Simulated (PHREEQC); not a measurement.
0.011 g of hydrous ferric oxide (600 m²/g; 0.2 weak and 0.005 strong sites per Fe, Dzombak-Morel constants, diffuse double layer) in 1 kg of water with 0.1 mol/kgw of an inert sodium salt and 0.0025 mmol/kgw NaH2PO4 and 0.018 mmol/kgw ZnCl2, at 25 °C; the pH is set by adding NaOH or the inert anion's acid. Oxygen is held at 0.21 atm. The system is closed to CO2. Precipitation was switched off in this run.

Base run: PHREEQC, ion-association model, wateq4f.dat. Each further column changes one thing. The table gives P sorbed (%).

```json
[
 {"pH": "3", "base": "99.4", "no electrostatic term (-no_edl)": "32.2", "background salt from 0.1 to 0.01 mol/kgw": "100.0", "oxide from 0.011 to 0.055 g/kgw": "99.9", "4.2e-06 mol/kgw PbCl2 added": "99.4"},
 {"pH": "4", "base": "99.7", "no electrostatic term (-no_edl)": "34.5", "background salt from 0.1 to 0.01 mol/kgw": "100.0", "oxide from 0.011 to 0.055 g/kgw": "100.0", "4.2e-06 mol/kgw PbCl2 added": "99.7"},
 {"pH": "4.5", "base": "99.8", "no electrostatic term (-no_edl)": "35.2", "background salt from 0.1 to 0.01 mol/kgw": "100.0", "oxide from 0.011 to 0.055 g/kgw": "100.0", "4.2e-06 mol/kgw PbCl2 added": "99.8"},
 {"pH": "5.5", "base": "99.7", "no electrostatic term (-no_edl)": "40.9", "background salt from 0.1 to 0.01 mol/kgw": "99.9", "oxide from 0.011 to 0.055 g/kgw": "100.0", "4.2e-06 mol/kgw PbCl2 added": "99.8"},
 {"pH": "6", "base": "99.6", "no electrostatic term (-no_edl)": "49.7", "background salt from 0.1 to 0.01 mol/kgw": "99.9", "oxide from 0.011 to 0.055 g/kgw": "100.0", "4.2e-06 mol/kgw PbCl2 added": "99.6"},
 {"pH": "7", "base": "97.7", "no electrostatic term (-no_edl)": "65.8", "background salt from 0.1 to 0.01 mol/kgw": "99.1", "oxide from 0.011 to 0.055 g/kgw": "99.8", "4.2e-06 mol/kgw PbCl2 added": "98.5"},
 {"pH": "8", "base": "91.0", "no electrostatic term (-no_edl)": "47.8", "background salt from 0.1 to 0.01 mol/kgw": "[?]", "oxide from 0.011 to 0.055 g/kgw": "[?]", "4.2e-06 mol/kgw PbCl2 added": "[?]"},
 {"pH": "8.5", "base": "80.0", "no electrostatic term (-no_edl)": "37.7", "background salt from 0.1 to 0.01 mol/kgw": "90.2", "oxide from 0.011 to 0.055 g/kgw": "81.5", "4.2e-06 mol/kgw PbCl2 added": "85.3"},
 {"pH": "9.5", "base": "14.4", "no electrostatic term (-no_edl)": "22.3", "background salt from 0.1 to 0.01 mol/kgw": "22.3", "oxide from 0.011 to 0.055 g/kgw": "10.6", "4.2e-06 mol/kgw PbCl2 added": "19.4"},
 {"pH": "10", "base": "2.1", "no electrostatic term (-no_edl)": "12.6", "background salt from 0.1 to 0.01 mol/kgw": "[?]", "oxide from 0.011 to 0.055 g/kgw": "2.0", "4.2e-06 mol/kgw PbCl2 added": "3.1"},
 {"pH": "11", "base": "0.0", "no electrostatic term (-no_edl)": "[?]", "background salt from 0.1 to 0.01 mol/kgw": "0.0", "oxide from 0.011 to 0.055 g/kgw": "0.1", "4.2e-06 mol/kgw PbCl2 added": "0.0"}
]
```

Task: Some entries are withheld; supply them.

Result: 
- 8, background salt from 0.1 to 0.01 mol/kgw: 96.6
- 8, oxide from 0.011 to 0.055 g/kgw: 96.4
- 8, 4.2e-06 mol/kgw PbCl2 added: 93.9
- 10, background salt from 0.1 to 0.01 mol/kgw: 3.3
- 11, no electrostatic term (-no_edl): 1.5

In at least one series the solution becomes supersaturated in solids that the run did not let form, among them Zn(OH)2-e. H3PO4, which wateq4f.dat lacks, is added to it with the constant of phreeqc.dat. The database has no phosphate complexes of Zn. The oxide is taken as insoluble; below pH 4 it would dissolve. The database has no phosphate complexes of Pb, Zn.
